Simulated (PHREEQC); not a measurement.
LiOH is added in steps, without added water, to 1 kg of water holding 0.56 mol CaCl2, 0.025 mol BaCl2 and 7.9e-05 mol H4SiO4, at 25 °C. No CO2 enters from the air. Precipitation was switched off in this run.

Base run: PHREEQC, Pitzer model, pitzer.dat. Each further column changes one thing. The table gives pH.

```
LiOH added (mol)   base  BaCl2 from 0.025 to 0.25 mol/kgw  CaCl2 from 0.56 to 0.84 mol/kgw  solids may form
----------------  -----  --------------------------------  -------------------------------  ---------------
0                  6.47                              6.42                             6.34             6.47
0.00725           11.12                             11.10                            10.94            11.12
0.0145            11.42                             11.40                            11.24            11.42
0.02175           11.60                             11.58                            11.42            11.60
0.029             11.72                             11.71                            11.54            11.72
0.03625           11.82                             11.80                            11.64            11.82
0.0435            11.90                             11.88                            11.72            11.83
0.05075           11.96                             11.95                            11.79            11.83
0.058             12.02                             12.01                            11.85            11.83
```

In at least one series the solution becomes supersaturated in solids that the run did not let form, among them Portlandite. In brines, pH and single-ion activities rest on the MacInnes convention. Solids allowed in the column 'solids may form': Portlandite, SiO2(a).
